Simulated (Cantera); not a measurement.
Charge: 1 mol CCl4, equilibrated at 3000 K and 21.0 mbar.

Cantera equilibrium calculation (NASA polynomials, part measured and part estimated; ideal gas, pure solids and liquids). Candidate condensed phases: C; 14 gas species. The tables' values for CCl are old estimates; treat these amounts as uncertain. Rates play no part.

Base state: Cl 0.981, C3 0.0149, C 0.00241, C2 0.00151, C5 0.000272, Cl2 0.000221, CCl 6.83e-5, C4 5.02e-5 (mole fractions); condensed: C(graphite).

Task: What changes in the equilibrium state with this change: temperature from 3000 K to 1998 K?

Result: 
```
species             before    after
----------------  --------  -------
Cl                   0.981    0.964
Cl2               0.000221   0.0364
C2Cl2              9.69e-6  2.35e-5
C3                  0.0149  1.26e-9
C                  0.00241  1.39e-9
C2                 0.00151    <1e-9
C(graphite), mol     0.789    1.000
```

Task: What changes in the equilibrium state with this change: CCl4 replaced by CH3F?

Result: 
```csv
species,before,after
H,0,0.430
HF,0,0.373
H2,0,0.156
Cl,0.981,0
C3,0.0149,0.0149
C2H2 (acetylene),0,0.00970
F,0,0.00637
"C(graphite), mol",0.789,0.784
```
Further candidate phases: C6H6, C7H8, C8H18.

Task: What changes in the equilibrium state with this change: pressure from 21.0 mbar to 0.100 bar?

Result: 
```json
[
 {"species": "Cl", "before": "0.981", "after": "0.995"},
 {"species": "C3", "before": "0.0149", "after": "0.00312"},
 {"species": "Cl2", "before": "0.000221", "after": "0.00108"},
 {"species": "C", "before": "0.00241", "after": "0.000507"},
 {"species": "C2Cl2", "before": "9.69e-6", "after": "4.75e-5"},
 {"species": "C4", "before": "5.02e-5", "after": "1.05e-5"},
 {"species": "C5", "before": "0.000272", "after": "5.71e-5"},
 {"species": "C(graphite), mol", "before": "0.789", "after": "0.956"}
]
```
